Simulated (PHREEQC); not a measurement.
Part of a PHREEQC output (ion-association model, wateq4f.dat) (species under 1e-09 mol/kgw left out):

```
Initial solution 1.

-----------------------------Solution composition------------------------------

	Elements           Molality       Moles

	F                 2.600e-01   2.600e-01
	Ni                6.400e-05   6.400e-05
	P                 8.400e-02   8.400e-02
	S(6)              6.400e-05   6.400e-05

----------------------------Description of solution----------------------------

                                       pH  =   1.696      Charge balance
                                       pe  =   4.000
                        Activity of water  =   0.994
                 Ionic strength (mol/kgw)  =   2.325e-02
                       Mass of water (kg)  =   1.000e+00
                 Total alkalinity (eq/kg)  =  -3.440e-01
                       Temperature (°C)  =  71.00
                  Electrical balance (eq)  =  -3.693e-17
 Percent error, 100*(Cat-|An|)/(Cat+|An|)  =  -0.00
                               Iterations  =  10
                                  Total H  = 1.115244e+02
                                  Total O  = 5.584247e+01

----------------------------Distribution of species----------------------------

                                               Log       Log       Log    mole V
   Species          Molality    Activity  Molality  Activity     Gamma  cm³/mol

   H+              2.305e-02   2.015e-02    -1.637    -1.696    -0.058      0.00
   H2O             5.551e+01   9.941e-01     1.744    -0.003     0.000     18.44
F             2.600e-01
   HF              2.114e-01   2.125e-01    -0.675    -0.673     0.002     (0)
   H2F2            1.948e-02   1.959e-02    -1.710    -1.708     0.002     (0)
   F-              3.388e-03   2.868e-03    -2.470    -2.542    -0.072     (0)
   HF2-            3.145e-03   2.663e-03    -2.502    -2.575    -0.072     (0)
   NiF+            2.178e-06   1.853e-06    -5.662    -5.732    -0.070     (0)
Ni            6.400e-05
   Ni+2            6.176e-05   3.238e-05    -4.209    -4.490    -0.280     (0)
   NiF+            2.178e-06   1.853e-06    -5.662    -5.732    -0.070     (0)
   NiSO4           6.164e-08   6.197e-08    -7.210    -7.208     0.002     (0)
P             8.400e-02
   H3PO4           6.743e-02   6.779e-02    -1.171    -1.169     0.002     (0)
   H2PO4-          1.657e-02   1.421e-02    -1.781    -1.848    -0.067     (0)
   HPO4-2          1.022e-07   5.471e-08    -6.990    -7.262    -0.272     (0)
S(6)          6.400e-05
   HSO4-           5.089e-05   4.339e-05    -4.293    -4.363    -0.069     (0)
   SO4-2           1.304e-05   6.966e-06    -4.885    -5.157    -0.272     (0)
   NiSO4           6.164e-08   6.197e-08    -7.210    -7.208     0.002     (0)

------------------------------Saturation indices-------------------------------

  Phase               SI** log IAP   log K(344 K,   1 atm)

  Bunsenite       -11.21     -1.10   10.11  NiO
  H2(g)           -11.39    -14.71   -3.32  H2
  H2O(g)           -0.48     -0.00    0.48  H2O
  Morenosite       -7.59     -9.66   -2.07  NiSO4:7H2O
  Ni(OH)2         -14.89     -1.10   13.78  Ni(OH)2
  Ni3(PO4)2       -17.30    -48.60  -31.30  Ni3(PO4)2
  Ni4(OH)6SO4     -44.96    -12.96   32.00  Ni4(OH)6SO4
  O2(g)           -47.01    -50.10   -3.09  O2
  Retgersite       -7.73     -9.66   -1.93  NiSO4:6H2O

**For a gas, SI = log10(fugacity). Fugacity = pressure * phi / 1 atm.
  For ideal gases, phi = 1.
```

What share of the S does its main species hold, and what mean charge does dissolved S carry?

HSO4- holds 80 % of the S; over all its species the charge per S is -1.20.

This is a speciation only: nothing precipitates in the calculation. wateq4f.dat counts part of the HF as a dimer, H2F2, which phreeqc.dat doesn't know; its constant is uncertain. H3PO4, which wateq4f.dat lacks, is added to it with the constant of phreeqc.dat. At this temperature some constants are extrapolated from 25 °C, and those without enthalpy data are left unchanged. The database has no phosphate complexes of Ni. Rows of some solids may be left out of the saturation table. The pe isn't typed and stays at its default of 4, so the indices of metals, sulfur and redox gases mean little. Solids whose constants lack an enthalpy keep their 25 °C log K in the table.
